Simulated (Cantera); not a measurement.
Input (Python, Cantera) and output of one run.

```python
import numpy as np
import cantera as ct

gas_names = """
    C CF CF2 CF3 CF4 CH CHF3 CH2 CH2F2 CH3 CH3F CH4 C2 C2F2 C2F4 C2H C2HF C2H2,acetylene C2H2,vinylidene
    C2H3,vinyl C2H4 C2H5 C2H6 C3 C3H3,propargyl C3H4,allene C3H4,propyne C3H4,cyclo- C3H5,allyl
    C3H6,propylene C3H6,cyclo- C3H7,n-propyl C3H7,i-propyl C3H8 C4 C4H2 C4H4,1,3-cyclo- C4H6,butadiene
    C4H6,2-butyne C4H6,cyclo- C4H8,1-butene C4H8,cis2-buten C4H8,tr2-butene C4H8,isobutene C4H8,cyclo-
    C4H9,n-butyl C4H9,i-butyl C4H9,s-butyl C4H9,t-butyl C4H10,isobutane C4H10,n-butane C5 C5H6,1,3cyclo-
    C5H8,cyclo- C5H10,1-pentene C5H10,cyclo- C5H11,pentyl C5H11,t-pentyl C5H12,n-pentane C5H12,i-pentane
    CH3C(CH3)2CH3 C6H2 C6H5,phenyl C6H6 C6H10,cyclo- C6H12,1-hexene C6H12,cyclo- C6H13,n-hexyl
    C7H7,benzyl C7H8 C7H14,1-heptene C7H15,n-heptyl C7H16,n-heptane C8H8,styrene C8H10,ethylbenz
    C8H16,1-octene C8H17,n-octyl C8H18,isooctane C8H18,n-octane C9H19,n-nonyl C10H8,naphthale
    C10H21,n-decyl C12H9,o-bipheny C12H10,bipheny F F2 H HF H2 H2F2 H3F3 H4F4 H5F5 H6F6 H7F7
""".split()
cond_names = """
    C(gr) C6H6(L) C7H8(L) C8H18(L),n-octa
""".split()


def load(file, names, dense=False):
    # The tables refer to 1 bar. Condensed volumes are neglected.
    table = {s.name: s for s in ct.Species.list_from_file(file)}
    out = []
    for n in names:
        d = dict(table[n].input_data)
        d["thermo"] = dict(d["thermo"], **{"reference-pressure": 1e5})
        if dense:
            d["equation-of-state"] = {"model": "constant-volume", "density": "1e6 g/cm^3"}
        out.append(ct.Species.from_dict(d))
    return out


gas = ct.Solution(thermo="ideal-gas", species=load("nasa_gas.yaml", gas_names))
cond = {s.name: ct.Solution(thermo="fixed-stoichiometry", species=[s], name=s.name)
        for s in load("nasa_condensed.yaml", cond_names, dense=True)}
atoms = {
    'CH2F2': {'C': 1, 'H': 2, 'F': 2},
    'F2': {'F': 2},
    'H2': {'H': 2},
}
top_T = {'C(gr)': 4500}  # K; cautious upper limits of use, not melting points


def equilibrate(T, P, feed):
    n = {}
    for name, mol in feed.items():
        for a, k in atoms[name].items():
            n[a] = n.get(a, 0.0) + k * mol
    gas.TPX = T, P, n
    mass = sum(n.values()) * gas.mean_molecular_weight
    gas.equilibrate("TP")
    valid = [c for c in cond.values() if c.min_temp <= T <= top_T.get(c.name, c.max_temp)]
    mix = ct.Mixture([(gas, mass / gas.mean_molecular_weight)] + [(c, 0.0) for c in valid])
    mix.T, mix.P = T, P
    mix.equilibrate("TP", solver="vcs", rtol=1e-11, max_steps=5000)
    return mix


results = []
feed = {'CH2F2': 1, 'F2': 1.2, 'H2': 0.14}  # mol
T = 2623.15  # K
for P in [1, 10, 100, 1000, 10000, 100000]:
    mix = equilibrate(T, P, feed)
    results.append((T, P, feed, dict(zip(mix.species_names, mix.species_moles))))

top = {s: max(r[3][s] / sum(r[3][g] for g in gas_names) for r in results) for s in gas_names}
cols = sorted((s for s in top if top[s] > 1e-05), key=lambda s: -top[s])[:7]
seen = [c for c in cond_names if any(r[3].get(c, 0) > 1e-12 for r in results)]
print("log10 of partial pressures in bar; condensed amounts in mol")
print(f"{'P/Pa':>10s}" + "".join(f"{s[:9]:>10s}" for s in cols + seen))
for T, P, feed, n in results:
    ng = sum(n[g] for g in gas_names)
    print(f"{P:10.4g}" + "".join(f"{np.log10(max(n[s] / ng * P / 1e5, 1e-99)):10.3f}" for s in cols)
          + "".join(f"{n.get(c, 0):10.4g}" for c in seen))
```

It prints:

```
log10 of partial pressures in bar; condensed amounts in mol
      P/Pa        HF         F         H       CF2       CF4         C        C3     C(gr)
         1    -5.712    -5.278    -5.732    -9.177   -17.515    -6.398    -6.472         0
        10    -4.371    -4.335    -5.333    -6.971   -13.424    -6.078    -5.512    0.3718
       100    -3.290    -3.350    -5.238    -5.001    -9.484    -6.078    -5.512    0.8167
      1000    -2.258    -2.439    -5.117    -3.180    -5.842    -6.078    -5.512    0.6506
     1e+04    -1.205    -1.735    -4.767    -1.771    -3.024    -6.078    -5.512    0.3011
     1e+05    -0.146    -1.266    -4.178    -0.833    -1.147    -6.078    -5.512    0.2648
```

Method: chemical equilibrium by Gibbs-energy minimisation in Cantera with the NASA 1993 tables (ideal gas, pure condensed phases). The tables' values for C2F4 are old estimates; treat these amounts as uncertain. Gases not in the tables: C2F6 and larger saturated fluorocarbons.
